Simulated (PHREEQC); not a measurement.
## Alkaline etch or developer (model solution)

Solution (25 °C): 0.0015 mol/kgw TMAH, 0.0012 mol/kgw NaAlO2 and 0.077 mol/kgw K2CO3. Closed to the air; pH follows from the charge balance.

All values are PHREEQC results (ion-association model, phreeqc.dat), not measurements.

**Question.** Give the saturation index SI = log(IAP/K) of Al(OH)3(a) (Al(OH)3), Gibbsite (Al(OH)3), before anything precipitates. Which could form?

**Answer.** Al(OH)3(a) -2.62; Gibbsite +0.07. Supersaturated: Gibbsite. (pH 11.43.)

(CH3)4N+ isn't in the database: it is added as a free cation with an ion size of 4 Å.
